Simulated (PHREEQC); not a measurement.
PHREEQC input (ion-association model, wateq4f.dat):

```
SOLUTION 1
  temp 20
  units mol/kgw
  pH 7 charge
  K 0.018
  Al 0.0004
  Na 0.0004
END
```

Output (species under 1e-08 mol/kgw left out):

```
Initial solution 1.

-----------------------------Solution composition------------------------------

	Elements           Molality       Moles

	Al                4.000e-04   4.000e-04
	K                 1.800e-02   1.800e-02
	Na                4.000e-04   4.000e-04

----------------------------Description of solution----------------------------

                                       pH  =  12.364      Charge balance
                                       pe  =   4.000
                        Activity of water  =   0.999
                 Ionic strength (mol/kgw)  =   1.840e-02
                       Mass of water (kg)  =   1.000e+00
                 Total alkalinity (eq/kg)  =   1.960e-02
                       Temperature (°C)  =  20.00
                  Electrical balance (eq)  =  -2.405e-13
 Percent error, 100*(Cat-|An|)/(Cat+|An|)  =  -0.00
                               Iterations  =  12
                                  Total H  = 1.110320e+02
                                  Total O  = 5.552582e+01

----------------------------Distribution of species----------------------------

                                               Log       Log       Log    mole V
   Species          Molality    Activity  Molality  Activity     Gamma  cm³/mol

   OH-             1.800e-02   1.570e-02    -1.745    -1.804    -0.059     (0)
   H2O             5.551e+01   9.994e-01     1.744    -0.000     0.000     18.05
Al            4.000e-04
   Al(OH)4-        4.000e-04   3.507e-04    -3.398    -3.455    -0.057     (0)
K             1.800e-02
   K+              1.800e-02   1.571e-02    -1.745    -1.804    -0.059     (0)
Na            4.000e-04
   Na+             4.000e-04   3.509e-04    -3.398    -3.455    -0.057     (0)

------------------------------Saturation indices-------------------------------

  Phase               SI** log IAP   log K(293 K,   1 atm)

  Al(OH)3(a)       -3.76      7.38   11.13  Al(OH)3
  Boehmite         -1.56      7.38    8.94  AlOOH
  Diaspore          0.19      7.38    7.19  AlOOH
  Gibbsite         -1.02      7.38    8.40  Al(OH)3
  H2(g)           -32.73    -35.86   -3.13  H2
  H2O(g)           -1.64     -0.00    1.64  H2O
  O2(g)           -19.45    -22.31   -2.85  O2

**For a gas, SI = log10(fugacity). Fugacity = pressure * phi / 1 atm.
  For ideal gases, phi = 1.
```

This is a speciation only: nothing precipitates in the calculation. Rows of some solids may be left out of the saturation table. The pe isn't typed and stays at its default of 4, so the indices of metals, sulfur and redox gases mean little.
